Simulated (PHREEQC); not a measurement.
Predominance of As at 25 °C: total As 4e-05 mol/kgw, Br 0.001, S(6) 0.00055, in an inert sodium salt; pH is set by adding NaOH or an inert acid, and the ionic strength runs from 0.10 to 0.25 mol/kgw over the map. No CO2 enters from the air. The second axis is pe, inside the stability field of water, with full redox equilibrium. The run lets Arsenolite, Orpiment, As_native, Realgar precipitate or redissolve, and no other solid.  Each point names the form that holds most of the As.

Equilibrium calculation in PHREEQC: ion-association model, wateq4f.dat.

### Question
At pe = 12, how does the predominant form change with pH (grid from 1 to 8, step 1)?

### Answer
H3AsO4 (aq) at pH 1 to 2; H2AsO4- at pH 3 to 6; HAsO4-2 at pH 7 to 8.

### Question
At pe = 6, how does the predominant form change with pH (grid from 1 to 13, step 1)?

### Answer
H3AsO3 (aq) at pH 1 to 3; H2AsO4- at pH 4 to 6; HAsO4-2 at pH 7 to 11; AsO4-3 at pH 12 to 13.

Phases and species missing from the database can't appear, and slow reactions may keep a real system off this map.  Bromine and chlorine redox is not in the database.
